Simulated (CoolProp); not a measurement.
Model: reference Helmholtz-energy equation of state, Akasaka 2012, in CoolProp.

**Question.** For CF3OCH3 (HFE-143m), give the phase and the density (kg/m³), cp (kJ/(kg K)), cv (kJ/(kg K)), Joule-Thomson coefficient (K/MPa) at 116.95 °C and 2.4 MPa; 116.95 °C and 4 MPa; 116.95 °C and 5.6 MPa.

**Answer.** 
- 116.95 °C and 2.4 MPa: gas; density 99.2, cp 1.36, cv 1.06, Joule-Thomson coefficient 12.0
- 116.95 °C and 4 MPa: supercritical; density 262, cp 2.91, cv 1.16, Joule-Thomson coefficient 14.4
- 116.95 °C and 5.6 MPa: supercritical; density 667, cp 2.61, cv 1.14, Joule-Thomson coefficient 3.39
